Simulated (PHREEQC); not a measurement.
Predominance of Pb at 40 °C: total Pb 2e-07 mol/kgw, in an inert sodium salt; pH is set by adding NaOH or an inert acid, and the ionic strength runs from 0.10 to 0.62 mol/kgw over the map. No CO2 enters from the air. The second axis is log10 of total S(6) in mol/kgw; Pb is present as Pb, under 0.21 atm of O2. Only these solids could form: Litharge, Anglesite, Larnakite.  Each point names the form that holds most of the Pb.

The numbers come from PHREEQC with the ion-association model, wateq4f.dat.

```
log total S(6) | pH from 1 to 9 in steps of 0.5
  -0.9 | a b b b b b b b b b b b b b b c c
 -1.23 | a a b b b b b b b b b b b b b c c
 -1.57 | a a a a a a a a a a a a a a a c c
  -1.9 | a a a a a a a a a a a a a a a c c
 -2.23 | a a a a a a a a a a a a a a a c c
 -2.57 | a a a a a a a a a a a a a a a c c
  -2.9 | a a a a a a a a a a a a a a a c c
 -3.23 | a a a a a a a a a a a a a a a c c
 -3.57 | a a a a a a a a a a a a a a a c c
  -3.9 | a a a a a a a a a a a a a a a c c
 -4.23 | a a a a a a a a a a a a a a a c c
 -4.57 | a a a a a a a a a a a a a a a c c
  -4.9 | a a a a a a a a a a a a a a a c c
```

Key: a = Pb+2, b = PbSO4 (aq), c = PbOH+.

Phases and species missing from the database can't appear, and slow reactions may keep a real system off this map. At this temperature some constants are extrapolated from 25 °C, and those without enthalpy data are left unchanged.
